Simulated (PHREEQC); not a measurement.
PHREEQC input (ion-association model, phreeqc.dat):

```
SOLUTION 1
  temp 25
  pressure 100
  units mol/kgw
  pH 7 charge
  C(4) 0.0165
  Na 0.018
  Cl 0.0066
  K 0.0066
END
```

Output (species under 1e-08 mol/kgw left out):

```
Initial solution 1.

-----------------------------Solution composition------------------------------

	Elements           Molality       Moles

	C(4)              1.650e-02   1.650e-02
	Cl                6.600e-03   6.600e-03
	K                 6.600e-03   6.600e-03
	Na                1.800e-02   1.800e-02

----------------------------Description of solution----------------------------

                                       pH  =   9.024      Charge balance
                                       pe  =   4.000
    Specific Conductance (µS/cm,  25°C)  = 2435
                        Density (g/cm³)  =   1.00286
                               Volume (L)  =   0.99905
                        Activity of water  =   0.999
                 Ionic strength (mol/kgw)  =   2.553e-02
                       Mass of water (kg)  =   1.000e+00
                 Total alkalinity (eq/kg)  =   1.800e-02
                       Total CO2 (mol/kg)  =   1.650e-02
                       Temperature (°C)  =  25.00
                           Pressure (atm)  = 100.00
                  Electrical balance (eq)  =  -3.264e-17
 Percent error, 100*(Cat-|An|)/(Cat+|An|)  =  -0.00
                               Iterations  =   8
                                  Total H  = 1.110274e+02
                                  Total O  = 5.555571e+01

----------------------------Distribution of species----------------------------

                                               Log       Log       Log    mole V
   Species          Molality    Activity  Molality  Activity     Gamma  cm³/mol

   OH-             1.366e-05   1.167e-05    -4.865    -4.933    -0.069     -3.60
   H2O             5.551e+01   9.992e-01     1.744    -0.000     0.000     17.99
C(4)          1.650e-02
   HCO3-           1.485e-02   1.284e-02    -1.828    -1.892    -0.063     24.95
   CO3-2           1.280e-03   7.151e-04    -2.893    -3.146    -0.253     -3.90
   NaCO3-          2.309e-04   1.984e-04    -3.636    -3.703    -0.066      0.19
   NaHCO3          1.194e-04   1.201e-04    -3.923    -3.921     0.003      1.80
   CO2             2.431e-05   2.445e-05    -4.614    -4.612     0.003     34.39
Cl            6.600e-03
   Cl-             6.600e-03   5.647e-03    -2.180    -2.248    -0.068     18.25
K             6.600e-03
   K+              6.600e-03   5.642e-03    -2.180    -2.249    -0.068      9.44
Na            1.800e-02
   Na+             1.765e-02   1.521e-02    -1.753    -1.818    -0.065     -0.98
   NaCO3-          2.309e-04   1.984e-04    -3.636    -3.703    -0.066      0.19
   NaHCO3          1.194e-04   1.201e-04    -3.923    -3.921     0.003      1.80

------------------------------Saturation indices-------------------------------

  Phase               SI** log IAP   log K(298 K, 100 atm)

  CO2(g)           -3.08     -4.61   -1.53  CO2
  H2(g)           -26.10    -29.25   -3.15  H2
  H2O(g)           -1.47     -0.00    1.47  H2O
  Halite           -5.65     -4.07    1.59  NaCl
  O2(g)           -31.03    -33.97   -2.95  O2
  Sylvite          -5.41     -4.50    0.92  KCl

**For a gas, SI = log10(fugacity). Fugacity = pressure * phi / 1 atm.
  For ideal gases, phi = 1.
```

No solid was allowed to form. Under pressure, the constants of complexes without a molar volume in the database are unreliable. Rows of some solids may be left out of the saturation table. The pe isn't typed and stays at its default of 4, so the indices of metals, sulfur and redox gases mean little. Solids without a molar volume get a wrong pressure term in the table.
